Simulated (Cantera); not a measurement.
**Reactions in the system F-Mg-N**

Standard-state values (1 bar) from the NASA 1993 polynomials, evaluated with Cantera. Values are per mole of reaction as written; species without (g) are pure solids or liquids, kept so even where they would boil at 1 bar.

3 MgF2 + N2(g) ⇌ 2 NF3(g) + 3 Mg(g)

```json
[
 {"T (K)": "900", "ΔH° (kJ)": "3521.3", "ΔS° (J/K)": "550.8", "ΔG° (kJ)": "3025.6", "log10 K": "-175.60", "condensed phases": "MgF2(s)"},
 {"T (K)": "1100", "ΔH° (kJ)": "3511.0", "ΔS° (J/K)": "540.4", "ΔG° (kJ)": "2916.6", "log10 K": "-138.49", "condensed phases": "MgF2(s)"},
 {"T (K)": "1300", "ΔH° (kJ)": "3500.4", "ΔS° (J/K)": "531.6", "ΔG° (kJ)": "2809.4", "log10 K": "-112.88", "condensed phases": "MgF2(s)"},
 {"T (K)": "1500", "ΔH° (kJ)": "3489.6", "ΔS° (J/K)": "523.8", "ΔG° (kJ)": "2703.8", "log10 K": "-94.15", "condensed phases": "MgF2(s)"},
 {"T (K)": "1700", "ΔH° (kJ)": "3297.0", "ΔS° (J/K)": "398.9", "ΔG° (kJ)": "2618.9", "log10 K": "-80.47", "condensed phases": "MgF2(l)"},
 {"T (K)": "1900", "ΔH° (kJ)": "3279.6", "ΔS° (J/K)": "389.2", "ΔG° (kJ)": "2540.1", "log10 K": "-69.83", "condensed phases": "MgF2(l)"},
 {"T (K)": "2100", "ΔH° (kJ)": "3262.3", "ΔS° (J/K)": "380.6", "ΔG° (kJ)": "2463.1", "log10 K": "-61.27", "condensed phases": "MgF2(l)"},
 {"T (K)": "2300", "ΔH° (kJ)": "3245.3", "ΔS° (J/K)": "372.8", "ΔG° (kJ)": "2387.8", "log10 K": "-54.23", "condensed phases": "MgF2(l)"},
 {"T (K)": "2500", "ΔH° (kJ)": "3228.4", "ΔS° (J/K)": "365.8", "ΔG° (kJ)": "2313.9", "log10 K": "-48.35", "condensed phases": "MgF2(l)"}
]
```
